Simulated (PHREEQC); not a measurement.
Part of a PHREEQC output (ion-association model, phreeqc.dat) (species under 1e-09 mol/kgw left out):

```
Initial solution 1.

-----------------------------Solution composition------------------------------

	Elements           Molality       Moles

	C(4)              7.000e-03   7.000e-03
	Cl                8.200e-02   8.200e-02
	K                 8.900e-02   8.900e-02
	Na                2.600e-01   2.600e-01

----------------------------Description of solution----------------------------

                                       pH  =  13.224      Charge balance
                                       pe  =   4.000
    Specific Conductance (µS/cm,  25°C)  = 56641
                        Density (g/cm³)  =   1.01271
                               Volume (L)  =   1.00432
                        Activity of water  =   0.988
                 Ionic strength (mol/kgw)  =   3.483e-01
                       Mass of water (kg)  =   1.000e+00
                 Total alkalinity (eq/kg)  =   2.670e-01
                       Total CO2 (mol/kg)  =   7.000e-03
                       Temperature (°C)  =  25.00
                  Electrical balance (eq)  =  -4.299e-12
 Percent error, 100*(Cat-|An|)/(Cat+|An|)  =  -0.00
                               Iterations  =  10
                                  Total H  = 1.112654e+02
                                  Total O  = 5.578022e+01

----------------------------Distribution of species----------------------------

                                               Log       Log       Log    mole V
   Species          Molality    Activity  Molality  Activity     Gamma  cm³/mol

   OH-             2.530e-01   1.674e-01    -0.597    -0.776    -0.179     -3.20
   H2O             5.551e+01   9.883e-01     1.744    -0.005     0.000     18.07
C(4)          7.000e-03
   NaCO3-          3.848e-03   2.813e-03    -2.415    -2.551    -0.136      1.13
   CO3-2           3.151e-03   8.132e-04    -2.502    -3.090    -0.588     -3.00
   HCO3-           1.454e-06   1.036e-06    -5.838    -5.985    -0.147     26.01
   NaHCO3          9.990e-08   1.082e-07    -7.000    -6.966     0.035      1.80
Cl            8.200e-02
   Cl-             8.200e-02   5.534e-02    -1.086    -1.257    -0.171     18.59
K             8.900e-02
   K+              8.900e-02   5.961e-02    -1.051    -1.225    -0.174      9.46
Na            2.600e-01
   Na+             2.562e-01   1.858e-01    -0.592    -0.731    -0.140     -0.76
   NaCO3-          3.848e-03   2.813e-03    -2.415    -2.551    -0.136      1.13
   NaHCO3          9.990e-08   1.082e-07    -7.000    -6.966     0.035      1.80

------------------------------Saturation indices-------------------------------

  Phase               SI** log IAP   log K(298 K,   1 atm)

  CO2(g)          -11.38    -12.85   -1.47  CO2
  H2(g)           -34.50    -37.60   -3.10  H2
  H2O(g)           -1.51     -0.01    1.50  H2O
  Halite           -3.56     -1.99    1.57  NaCl
  O2(g)           -14.30    -17.20   -2.89  O2
  Sylvite          -3.38     -2.48    0.90  KCl

**For a gas, SI = log10(fugacity). Fugacity = pressure * phi / 1 atm.
  For ideal gases, phi = 1.
```

### Question
What share of the Na does its main species hold, and what mean charge does dissolved Na carry?

### Answer
Na+ holds 99 % of the Na; over all its species the charge per Na is 0.97.

No solid was allowed to form. Rows of some solids may be left out of the saturation table. The pe isn't typed and stays at its default of 4, so the indices of metals, sulfur and redox gases mean little.
